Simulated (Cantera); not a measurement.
## Ignition delay

Mixture: C₂H₄ : O₂ : N₂ = 1 : 4.76 : 20.5 (molar parts), at 760 Torr, adiabatic and at constant pressure. Ignition delay is the time to a rise of 400 K.

Computed with Cantera and GRI-Mech 3.0 (53 species, 325 reactions). GRI-Mech 3.0 was tuned for natural gas; its chemistry of ethylene as a main component is partial and can be far from experiment. Where the delays flatten at high temperature, the 400 K rule measures the pace of heat release, not the induction time.

| T0 (K) | delay (ms) |
|---|---|
| 1248 | 0.199 |
| 1323 | 0.104 |
| 1398 | 0.0663 |
| 1473 | 0.0463 |
| 1548 | 0.0343 |
| 1623 | 0.0264 |
| 1698 | 0.0209 |
| 1773 | 0.0169 |
| 1848 | 0.0139 |
| 1923 | 0.0116 |

| Property | Value |
|---|---|
| apparent activation energy between 1773 and 1923 K | 71 kJ/mol |
